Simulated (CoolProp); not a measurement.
A single-stage vapour-compression cycle with R1234yf: evaporating at 223.15 K (dew point), condensing at 288.15 K (bubble point), superheat 0 K, subcooling 0 K, compressor efficiency 0.7, no pressure losses. Each further row changes one setting.

Computed with CoolProp (reference Helmholtz-energy equation of state, Lemmon 2022).

```
case                              cooling COP  pressure ratio  discharge temperature (K)  refrigerating effect (kJ/kg)  volumetric capacity (kJ/m³)
--------------------------------  -----------  --------------  -------------------------  ----------------------------  ---------------------------
as stated                                 [?]            13.7                      310.2                           110                          257
evaporating temperature 228.15 K         1.93            10.5                        [?]                           113                          [?]
condensing temperature 283.15 K           [?]            11.8                        [?]                           117                          273
subcooling 5 K                           1.79            13.7                      310.2                           117                          273
superheat 10 K                           1.72            13.7                        [?]                           117                          262
compressor efficiency 0.6                 [?]            13.7                        [?]                           110                          257
```

Q: Fill in the missing entries.

A: 
- as stated, cooling COP: 1.69
- evaporating temperature 228.15 K, discharge temperature (K): 307.2
- evaporating temperature 228.15 K, volumetric capacity (kJ/m³): 339
- condensing temperature 283.15 K, cooling COP: 1.91
- condensing temperature 283.15 K, discharge temperature (K): 304.7
- superheat 10 K, discharge temperature (K): 321.0
- compressor efficiency 0.6, cooling COP: 1.44
- compressor efficiency 0.6, discharge temperature (K): 321.1
